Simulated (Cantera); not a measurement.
Input (Python, Cantera):

```python
import numpy as np
import cantera as ct

gas = ct.Solution("gri30.yaml")


def delay(T, t_max=10):
    gas.TPX = T, 100000, {'C2H4': 1, 'O2': 5.77, 'N2': 25.4}
    reactor = ct.IdealGasReactor(gas, clone=False)
    net = ct.ReactorNet([reactor])
    net.rtol, net.atol = 1e-8, 1e-16
    while net.time < t_max:
        t_old, T_old = net.time, reactor.T
        net.step()
        if reactor.T > T + 400:  # ignition: a rise of 400 K
            return t_old + (T + 400 - T_old) / (reactor.T - T_old) * (net.time - t_old)
    return np.nan


taus = []
for T in [1200, 1300, 1400, 1500, 1600, 1700, 1800, 1900, 2000]:
    taus.append(delay(T))
    print(f"T0 = {T:6g} K   tau = {taus[-1]:.4e} s")
```

Output:

```
T0 =   1200 K   tau = 3.6132e-04 s
T0 =   1300 K   tau = 1.2571e-04 s
T0 =   1400 K   tau = 6.7822e-05 s
T0 =   1500 K   tau = 4.2903e-05 s
T0 =   1600 K   tau = 2.9543e-05 s
T0 =   1700 K   tau = 2.1465e-05 s
T0 =   1800 K   tau = 1.6177e-05 s
T0 =   1900 K   tau = 1.2513e-05 s
T0 =   2000 K   tau = 9.8669e-06 s
```

Model: GRI-Mech 3.0 (53 species, 325 reactions), integrated in Cantera. GRI-Mech 3.0 was tuned for natural gas; its chemistry of ethylene as a main component is partial and can be far from experiment.
